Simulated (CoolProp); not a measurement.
A single-stage vapour-compression cycle with the fluid: evaporating at 269.15 K (dew point), condensing at 301.15 K (bubble point), superheat 2 K, subcooling 5 K, compressor efficiency 0.65, no pressure losses. The same conditions are run with several fluids, on thermodynamics alone (safety and materials aside).

The numbers come from the reference Helmholtz-energy equation of state of each fluid (R1336mzz(Z): McLinden 2020; c-C4F8 (RC318): Platzer 1990; neopentane: Lemmon 2006; R1336mzz(E): Akasaka 2023; R1234yf: Lemmon 2022; nitrous oxide: Lemmon 2006) in CoolProp. The equations of Platzer and Polt are older, rougher fits.

Rank R1336mzz(Z), c-C4F8 (RC318), neopentane, R1336mzz(E), R1234yf, nitrous oxide by cooling COP, highest first.

R1336mzz(Z) (4.99), neopentane (4.95), R1336mzz(E) (4.89), R1234yf (4.77), c-C4F8 (RC318) (4.72), nitrous oxide (3.80)

| fluid | pressure ratio | discharge temperature (K) | refrigerating effect (kJ/kg) | volumetric capacity (kJ/m³) |
|---|---|---|---|---|
| R1336mzz(Z) | 4.07 | 309.7 | 151 | 226 |
| c-C4F8 (RC318) | 3.13 | 301.1 | 88.4 | 903 |
| neopentane | 3.12 | 307.1 | 269 | 537 |
| R1336mzz(E) | 3.52 | 307.1 | 128 | 587 |
| R1234yf | 2.70 | 310.1 | 132 | 2010 |
| nitrous oxide | 2.15 | 338.6 | 182 | 13500 |

The compression ends wet for: c-C4F8 (RC318).
